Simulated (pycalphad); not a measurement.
Source of the numbers: pycalphad with the COST 507 light-alloy database (1999); pressure 1 atm. The database dates from 1999; later assessments differ in places, in temperatures and in the compounds included. Phase fractions are per mole of atoms.

### Question
Give the equilibrium state of Al-1.79N (at.%) at 975 K.

### Answer
liquid, fraction 0.965, with 0.03 N at.%; ALN, fraction 0.035, with 50.0 N at.%.

### Question
Give the equilibrium state of Al-1.79N (at.%) at 875 K.

### Answer
```
T = 875.00 K, P = 101325 Pa, N = 1 mol of atoms
G = -39430 J/mol, H = 10353 J/mol, S = 56.90 J/(mol K)  (SER reference)
chemical potentials (J/mol): Al -34404, N -315183
phase             fraction      x(Al)       x(N)
FCC_A1              0.9642     1.0000      1e-14
ALN                 0.0358     0.5000     0.5000
```

Database names, with the compositions (at.%) that they take in these runs: ALN: Al 50 N 50. FCC_A1 is fcc.
